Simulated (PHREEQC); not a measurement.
Predominance of As at 25 °C: total As 0.0006 mol/kgw, in an inert sodium salt; pH is set by adding NaOH or an inert acid, and the ionic strength runs from 0.0028 to 0.14 mol/kgw over the map. No CO2 enters from the air. The second axis is pe, inside the stability field of water, with full redox equilibrium. The run lets Arsenolite, As_native precipitate or redissolve, and no other solid.  Each point names the form that holds most of the As.

Computed with PHREEQC (ion-association model, wateq4f.dat).

Q: At pe = 11, how does the predominant form change with pH (grid from 1 to 9, step 1)?

A: H3AsO4 (aq) at pH 1 to 2; H2AsO4- at pH 3 to 7; HAsO4-2 at pH 8 to 9.

Q: At pe = -10, how does the predominant form change with pH (grid from 11 to 13, step 1)?

A: As_native (solid) at pH 11 to 12; AsO4-3 at pH 13.

Phases and species missing from the database can't appear, and slow reactions may keep a real system off this map.
